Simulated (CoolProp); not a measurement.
A simple Rankine cycle with isopentane: condensing at 288.15 K, boiler at 1.3 MPa, turbine inlet 499 K, turbine efficiency 0.8, pump efficiency 0.8, no recuperator. Each further row changes one setting.

Model: reference Helmholtz-energy equation of state, Lemmon 2006, in CoolProp. It is a short technical equation, of lower accuracy than the large ones.

| case | thermal efficiency (%) | net work (kJ/kg) | heat in (kJ/kg) | turbine exit temperature (K) | volume ratio over the turbine |
|---|---|---|---|---|---|
| as stated | 15.6 | 121 | 772 | 439.7 | 20.0 |
| condensing temperature 280.15 K | 16.8 | 133 | 790 | 434.2 | 27.2 |
| boiler pressure 0.91 MPa | 14.0 | 109 | 780 | 447.9 | 13.8 |
| turbine efficiency 0.7 | 13.6 | 105 | 772 | 446.4 | 20.4 |
